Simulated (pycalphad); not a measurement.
Computed with pycalphad from the COST 507 light-alloy database (1999), at 1 atm. The database dates from 1999; later assessments differ in places, in temperatures and in the compounds included. Phase fractions are per mole of atoms. Kinetics are ignored, which matters at the lower temperatures.

Question: Give the equilibrium state of Si-10.34Mn (wt.%) at 357 °C.

Answer: 
```
T = 630.00 K, P = 101325 Pa, N = 1 mol of atoms
G = -18914 J/mol, H = 4465 J/mol, S = 37.11 J/(mol K)  (SER reference)
chemical potentials (J/mol): Si -14898, Mn -86989
phase             fraction      x(Si)      x(Mn)
DIAMOND_A4          0.8481     1.0000       none
MN11SI19            0.1519     0.6333     0.3667
```

Question: Give the equilibrium state of Si-10.34Mn (wt.%) at 1357 °C.

Answer: 
```
T = 1630.00 K, P = 101325 Pa, N = 1 mol of atoms
G = -71599 J/mol, H = 55598 J/mol, S = 78.03 J/(mol K)  (SER reference)
chemical potentials (J/mol): Si -64716, Mn -188280
phase             fraction      x(Si)      x(Mn)
LIQUID              0.5301     0.8949     0.1051
DIAMOND_A4          0.4699     1.0000       none
```

Database names, with the compositions (at.%) that they take in these runs: MN11SI19: Si 63 Mn 37. DIAMOND_A4 is diamond (Si). An entry "none" or "no" means that the model of the phase leaves that element out.
